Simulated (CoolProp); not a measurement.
A single-stage vapour-compression cycle with 1-butene: evaporating at 277.15 K (dew point), condensing at 306.15 K (bubble point), superheat 2 K, subcooling 0 K, compressor efficiency 0.65, no pressure losses. Each further row changes one setting.

Computed with CoolProp (reference Helmholtz-energy equation of state, Lemmon 2005). It is a short technical equation, of lower accuracy than the large ones.

```json
[
 {"case": "as stated", "cooling COP": "5.54", "pressure ratio": "2.53", "discharge temperature (K)": "320.8", "refrigerating effect (kJ/kg)": "319", "volumetric capacity (kJ/m³)": "1210"},
 {"case": "evaporating temperature 282.15 K", "cooling COP": "6.94", "pressure ratio": "2.12", "discharge temperature (K)": "318.2", "refrigerating effect (kJ/kg)": "325", "volumetric capacity (kJ/m³)": "1460"},
 {"case": "condensing temperature 301.15 K", "cooling COP": "6.85", "pressure ratio": "2.18", "discharge temperature (K)": "314.2", "refrigerating effect (kJ/kg)": "331", "volumetric capacity (kJ/m³)": "1260"},
 {"case": "subcooling 5 K", "cooling COP": "5.75", "pressure ratio": "2.53", "discharge temperature (K)": "320.8", "refrigerating effect (kJ/kg)": "331", "volumetric capacity (kJ/m³)": "1260"},
 {"case": "superheat 12 K", "cooling COP": "5.57", "pressure ratio": "2.53", "discharge temperature (K)": "331.1", "refrigerating effect (kJ/kg)": "335", "volumetric capacity (kJ/m³)": "1220"},
 {"case": "compressor efficiency 0.55", "cooling COP": "4.69", "pressure ratio": "2.53", "discharge temperature (K)": "326.8", "refrigerating effect (kJ/kg)": "319", "volumetric capacity (kJ/m³)": "1210"}
]
```
